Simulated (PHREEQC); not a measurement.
Part of a PHREEQC output (ion-association model, phreeqc.dat) (species under 1e-09 mol/kgw left out):

```
Initial solution 1.

-----------------------------Solution composition------------------------------

	Elements           Molality       Moles

	C(4)              2.300e-04   2.300e-04
	Cl                3.570e-03   3.570e-03
	K                 3.700e-04   3.700e-04
	Mg                1.600e-03   1.600e-03
	Na                2.300e-04   2.300e-04

----------------------------Description of solution----------------------------

                                       pH  =   7.625      Charge balance
                                       pe  =   4.000
    Specific Conductance (µS/cm,  59°C)  = 853
                        Density (g/cm³)  =   0.98386
                               Volume (L)  =   1.01661
                        Activity of water  =   1.000
                 Ionic strength (mol/kgw)  =   5.384e-03
                       Mass of water (kg)  =   1.000e+00
                 Total alkalinity (eq/kg)  =   2.300e-04
                       Total CO2 (mol/kg)  =   2.300e-04
                       Temperature (°C)  =  59.00
                  Electrical balance (eq)  =   2.331e-11
 Percent error, 100*(Cat-|An|)/(Cat+|An|)  =   0.00
                               Iterations  =   7
                                  Total H  = 1.110127e+02
                                  Total O  = 5.550690e+01

----------------------------Distribution of species----------------------------

                                               Log       Log       Log    mole V
   Species          Molality    Activity  Molality  Activity     Gamma  cm³/mol

   OH-             4.201e-06   3.859e-06    -5.377    -5.413    -0.037     -3.87
   H+              2.555e-08   2.369e-08    -7.593    -7.625    -0.033      0.00
   H2O             5.551e+01   9.999e-01     1.744    -0.000     0.000     18.31
C(4)          2.300e-04
   HCO3-           2.151e-04   1.984e-04    -3.667    -3.703    -0.035     25.84
   CO2             9.136e-06   9.147e-06    -5.039    -5.039     0.001     36.14
   MgHCO3+         3.753e-06   3.451e-06    -5.426    -5.462    -0.036      5.93
   MgCO3           1.109e-06   1.110e-06    -5.955    -5.955     0.001    -17.09
   CO3-2           8.277e-07   5.980e-07    -6.082    -6.223    -0.141     -5.85
   NaHCO3          1.984e-08   1.987e-08    -7.702    -7.702     0.001      1.80
   NaCO3-          1.195e-08   1.099e-08    -7.923    -7.959    -0.036     -0.01
Cl            3.570e-03
   Cl-             3.570e-03   3.281e-03    -2.447    -2.484    -0.037     18.13
K             3.700e-04
   K+              3.700e-04   3.400e-04    -3.432    -3.469    -0.037      9.76
Mg            1.600e-03
   Mg+2            1.592e-03   1.154e-03    -2.798    -2.938    -0.140    -22.96
   MgHCO3+         3.753e-06   3.451e-06    -5.426    -5.462    -0.036      5.93
   MgOH+           3.012e-06   2.782e-06    -5.521    -5.556    -0.034     (0)
   MgCO3           1.109e-06   1.110e-06    -5.955    -5.955     0.001    -17.09
Na            2.300e-04
   Na+             2.300e-04   2.117e-04    -3.638    -3.674    -0.036     -0.24
   NaHCO3          1.984e-08   1.987e-08    -7.702    -7.702     0.001      1.80
   NaCO3-          1.195e-08   1.099e-08    -7.923    -7.959    -0.036     -0.01

------------------------------Saturation indices-------------------------------

  Phase               SI** log IAP   log K(332 K,   1 atm)

  CO2(g)           -3.26     -5.04   -1.78  CO2
  H2(g)           -23.39    -26.53   -3.14  H2
  H2O(g)           -0.73     -0.00    0.73  H2O
  Halite           -7.75     -6.16    1.59  NaCl
  O2(g)           -26.40    -29.47   -3.06  O2
  Sylvite          -7.00     -5.95    1.05  KCl

**For a gas, SI = log10(fugacity). Fugacity = pressure * phi / 1 atm.
  For ideal gases, phi = 1.
```

Task: What share of the C does its main species hold, and what mean charge does dissolved C carry?

Result: HCO3- holds 94 % of the C; over all its species the charge per C is -0.93.

This is a speciation only: nothing precipitates in the calculation. At this temperature some constants are extrapolated from 25 °C, and those without enthalpy data are left unchanged. Rows of some solids may be left out of the saturation table. The pe isn't typed and stays at its default of 4, so the indices of metals, sulfur and redox gases mean little. Solids whose constants lack an enthalpy keep their 25 °C log K in the table.
